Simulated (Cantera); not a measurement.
Standard-state values (1 bar) from the NASA 1993 polynomials, evaluated with Cantera. Values are per mole of reaction as written; species without (g) are pure solids or liquids, kept so even where they would boil at 1 bar.

Question: Between 300 and 1525 K, where is each reaction favourable under standard conditions?
- BN + NO₂(g) → 2 NO(g) + B
- 2 B + NO₂(g) → N(g) + B₂O₂(g)

Answer: 
- BN + NO₂(g) → 2 NO(g) + B: ΔG° is 348 kJ at 300 K and 131 kJ at 1525 K; it stays positive (K < 1). ΔH° is 398 kJ and ΔS° 175 J/K at 1525 K.
- 2 B + NO₂(g) → N(g) + B₂O₂(g): ΔG° is -61 kJ at 300 K and -245 kJ at 1525 K; it stays negative (K > 1). ΔH° is -19 kJ and ΔS° 148 J/K at 1525 K.
